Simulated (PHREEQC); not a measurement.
PHREEQC input (ion-association model, wateq4f.dat):

```
SOLUTION 1
  temp 65
  units mol/kgw
  pH 7 charge
  Cl 0.0889
  Fe(3) 0.0023
  Ni 0.041
  C(4) 0.032
  Na 0.032
END
```

Output (species under 1e-10 mol/kgw left out):

```
Initial solution 1.

-----------------------------Solution composition------------------------------

	Elements           Molality       Moles

	C(4)              3.200e-02   3.200e-02
	Cl                8.890e-02   8.890e-02
	Fe(3)             2.300e-03   2.300e-03
	Na                3.200e-02   3.200e-02
	Ni                4.100e-02   4.100e-02

----------------------------Description of solution----------------------------

                                       pH  =   5.721      Charge balance
                                       pe  =   4.000
                        Activity of water  =   0.997
                 Ionic strength (mol/kgw)  =   1.165e-01
                       Mass of water (kg)  =   1.000e+00
                 Total alkalinity (eq/kg)  =   2.740e-02
                       Total CO2 (mol/kg)  =   3.200e-02
                       Temperature (°C)  =  65.00
                  Electrical balance (eq)  =  -2.008e-11
 Percent error, 100*(Cat-|An|)/(Cat+|An|)  =  -0.00
                               Iterations  =   7
                                  Total H  = 1.110277e+02
                                  Total O  = 5.559387e+01

----------------------------Distribution of species----------------------------

                                               Log       Log       Log    mole V
   Species          Molality    Activity  Molality  Activity     Gamma  cm³/mol

   H+              2.354e-06   1.902e-06    -5.628    -5.721    -0.093      0.00
   OH-             8.600e-08   6.310e-08    -7.065    -7.200    -0.134     (0)
   H2O             5.551e+01   9.969e-01     1.744    -0.001     0.000     18.37
C(4)          3.200e-02
   CO2             1.339e-02   1.375e-02    -1.873    -1.862     0.012     (0)
   NiCO3           8.339e-03   8.566e-03    -2.079    -2.067     0.012     (0)
   NiHCO3+         5.460e-03   4.131e-03    -2.263    -2.384    -0.121     (0)
   HCO3-           4.749e-03   3.632e-03    -2.323    -2.440    -0.116     (0)
   NaHCO3          4.815e-05   4.946e-05    -4.317    -4.306     0.012     (0)
   Ni(CO3)2-2      6.372e-06   2.088e-06    -5.196    -5.680    -0.485     (0)
   NaCO3-          4.896e-07   3.745e-07    -6.310    -6.427    -0.116     (0)
   CO3-2           4.098e-07   1.403e-07    -6.387    -6.853    -0.466     (0)
Cl            8.890e-02
   Cl-             8.656e-02   6.377e-02    -1.063    -1.195    -0.133     (0)
   NiCl+           1.744e-03   1.320e-03    -2.758    -2.880    -0.121     (0)
   NiCl2           2.974e-04   3.055e-04    -3.527    -3.515     0.012     (0)
   FeCl+2          1.413e-09   4.687e-10    -8.850    -9.329    -0.479     (0)
Fe(3)         2.300e-03
   Fe(OH)2+        1.858e-03   1.421e-03    -2.731    -2.847    -0.116     (0)
   Fe(OH)3         4.346e-04   4.464e-04    -3.362    -3.350     0.012     (0)
   FeOH+2          6.476e-06   2.148e-06    -5.189    -5.668    -0.479     (0)
   Fe(OH)4-        1.152e-06   8.809e-07    -5.939    -6.055    -0.116     (0)
   Fe2(OH)2+4      2.509e-09   2.892e-11    -8.600   -10.539    -1.938     (0)
   FeCl+2          1.413e-09   4.687e-10    -8.850    -9.329    -0.479     (0)
   Fe+3            5.443e-10   7.958e-11    -9.264   -10.099    -0.835     (0)
   Fe3(OH)4+5      3.541e-10   3.315e-13    -9.451   -12.479    -3.029     (0)
Na            3.200e-02
   Na+             3.195e-02   2.421e-02    -1.496    -1.616    -0.120     (0)
   NaHCO3          4.815e-05   4.946e-05    -4.317    -4.306     0.012     (0)
   NaCO3-          4.896e-07   3.745e-07    -6.310    -6.427    -0.116     (0)
Ni            4.100e-02
   Ni+2            2.514e-02   8.239e-03    -1.600    -2.084    -0.485     (0)
   NiCO3           8.339e-03   8.566e-03    -2.079    -2.067     0.012     (0)
   NiHCO3+         5.460e-03   4.131e-03    -2.263    -2.384    -0.121     (0)
   NiCl+           1.744e-03   1.320e-03    -2.758    -2.880    -0.121     (0)
   NiCl2           2.974e-04   3.055e-04    -3.527    -3.515     0.012     (0)
   NiOH+           9.407e-06   7.117e-06    -5.027    -5.148    -0.121     (0)
   Ni(CO3)2-2      6.372e-06   2.088e-06    -5.196    -5.680    -0.485     (0)
   Ni(OH)2         2.205e-10   2.265e-10    -9.657    -9.645     0.012     (0)

------------------------------Saturation indices-------------------------------

  Phase               SI** log IAP   log K(338 K,   1 atm)

  Bunsenite        -1.02      9.36   10.38  NiO
  CO2(g)           -0.05     -1.86   -1.82  CO2
  Fe(OH)2.7Cl.3     8.02      4.98   -3.04  Fe(OH)2.7Cl0.3
  Fe(OH)3(a)        2.17      7.06    4.89  Fe(OH)3
  Goethite          9.32      7.06   -2.26  FeOOH
  H2(g)           -19.44    -22.74   -3.30  H2
  H2O(g)           -0.60     -0.00    0.60  H2O
  Halite           -4.47     -2.81    1.66  NaCl
  Hematite         20.81     14.12   -6.68  Fe2O3
  Maghemite         7.74     14.12    6.39  Fe2O3
  Nahcolite        -3.83     -4.06   -0.23  NaHCO3
  Natron          -10.15    -10.10    0.05  Na2CO3:10H2O
  Ni(OH)2          -4.09      9.35   13.44  Ni(OH)2
  O2(g)           -32.43    -35.51   -3.08  O2
  Thermonatrite    -9.97    -10.09   -0.12  Na2CO3:H2O
  Trona           -11.79    -14.14   -2.36  NaHCO3:Na2CO3:2H2O

**For a gas, SI = log10(fugacity). Fugacity = pressure * phi / 1 atm.
  For ideal gases, phi = 1.
```

No solid was allowed to form. The solution is supersaturated, for example in Hematite (slow to form), Goethite (slow to form), so a real one may precipitate; this is no full list. At this temperature some constants are extrapolated from 25 °C, and those without enthalpy data are left unchanged. The database's nickel carbonate constants are estimates that later reviews lower a good deal. Rows of some solids may be left out of the saturation table. The pe isn't typed and stays at its default of 4, so the indices of metals, sulfur and redox gases mean little. Solids whose constants lack an enthalpy keep their 25 °C log K in the table.
